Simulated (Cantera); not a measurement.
## Dilute partial oxidation

An isothermal, constant-pressure homogeneous reactor starts with 0.230 % C₂H₄, 0.0722 % O₂, 99.7 % N₂, at 1475 K and 11.0 bar.

Model: GRI-Mech 3.0 (53 species, 325 reactions), integrated in Cantera. GRI-Mech 3.0 was tuned for natural gas; its chemistry of ethylene as a main component is partial and can be far from experiment. GRI-Mech 3.0 stops at C3 and has no aromatics, soot or wall deposition, so with more carbon than oxygen in the feed, carbon stays in small species such as C2H2 where larger ones or solid carbon would form.

| t (s) | x C₂H₄ | x O₂ | x N₂O | x C₂H | x HO₂ | x CH₂O |
|---|---|---|---|---|---|---|
| 2.00e-6 | 0.00230 | 0.000722 | <1e-12 | <1e-12 | 7.48e-12 | 9.65e-12 |
| 6.32e-6 | 0.00230 | 0.000722 | <1e-12 | <1e-12 | 7.95e-11 | 7.77e-11 |
| 2.00e-5 | 0.00230 | 0.000722 | <1e-12 | <1e-12 | 9.87e-10 | 9.13e-10 |
| 6.32e-5 | 0.00230 | 0.000722 | 7.64e-12 | 2.28e-12 | 3.09e-8 | 3.19e-8 |
| 0.000200 | 0.00186 | 0.000626 | 2.84e-9 | 2.26e-8 | 1.32e-6 | 8.39e-6 |
| 0.000632 | 0.000896 | 0.000348 | 7.78e-9 | 1.18e-8 | 5.24e-7 | 4.42e-6 |
| 0.00200 | 0.000361 | 0.000182 | 8.32e-9 | 4.47e-9 | 1.91e-7 | 1.53e-6 |
| 0.00632 | 0.000105 | 8.72e-5 | 5.03e-9 | 1.85e-9 | 5.87e-8 | 5.11e-7 |
| 0.0200 | 2.69e-5 | 3.58e-5 | 1.11e-9 | 7.96e-10 | 1.38e-8 | 1.63e-7 |
| 0.0632 | 1.44e-5 | 1.10e-5 | 1.22e-10 | 3.89e-10 | 2.43e-9 | 4.31e-8 |
| 0.200 | 1.35e-5 | 1.38e-6 | 1.15e-11 | 2.69e-10 | 2.24e-10 | 6.80e-9 |
| 0.632 | 1.35e-5 | 5.53e-9 | <1e-12 | 2.53e-10 | <1e-12 | 2.07e-9 |
| 2.00 | 1.39e-5 | <1e-12 | <1e-12 | 2.49e-10 | <1e-12 | 1.78e-9 |
x: mole fraction; the columns are a selection and need not sum to one.

Equilibrium at this temperature and pressure: C₂H₄ 4.83e-7, O₂ <1e-12, N₂O <1e-12, C₂H 4.66e-12, HO₂ <1e-12, CH₂O 2.10e-11 (gas phase only).
